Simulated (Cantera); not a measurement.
Source: NASA polynomial tables (part measured, part estimated), evaluated in Cantera. Values are per mole of reaction as written; species without (g) are pure solids or liquids, kept so even where they would boil at 1 bar. VN, VO: taken at fixed stoichiometry.

VN + 2 VO = 3 V + NO2(g)

```
T (K)  ΔH° (kJ)  ΔS° (J/K)  ΔG° (kJ)  log10 K
-----  --------  ---------  --------  -------
1150     1091.4      176.3     888.6   -40.36
1300     1086.3      172.2     862.5   -34.65
1450        [?]        [?]       [?]      [?]
1600     1075.9      165.0     811.9   -26.51
1750     1070.5      161.8     787.4   -23.50
1900        [?]        [?]       [?]      [?]
```

Question: Some entries are withheld; supply them.

Answer: 
- 1450, ΔH° (kJ): 1081.2
- 1450, ΔS° (J/K): 168.4
- 1450, ΔG° (kJ): 836.9
- 1450, log10 K: -30.15
- 1900, ΔH° (kJ): 1065.2
- 1900, ΔS° (J/K): 158.9
- 1900, ΔG° (kJ): 763.4
- 1900, log10 K: -20.99
